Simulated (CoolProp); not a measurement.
The fluid at 393.49 K and 0.69 MPa (stagnation) flows isentropically through a choked orifice. The same conditions are run with several fluids, on thermodynamics alone (safety and materials aside).

Values from CoolProp's reference Helmholtz-energy equation of state of each fluid (R236FA: Pan 2012; R125: Lemmon 2005; CHF3 (R23): Penoncello 2003; nitrogen: Span 2000; vinyl chloride: Thol 2022).

```
fluid           throat to inlet pressure ratio  mass flux (kg/(m² s))  throat temperature (K)
--------------  ------------------------------  ---------------------  ----------------------
R236FA                                   0.602                   2990                   380.6
R125                                     0.592                   2640                   377.2
CHF3 (R23)                               0.571                   2060                   362.8
nitrogen                                 0.528                   1380                   327.8
vinyl chloride                           0.577                   1970                   364.2
```
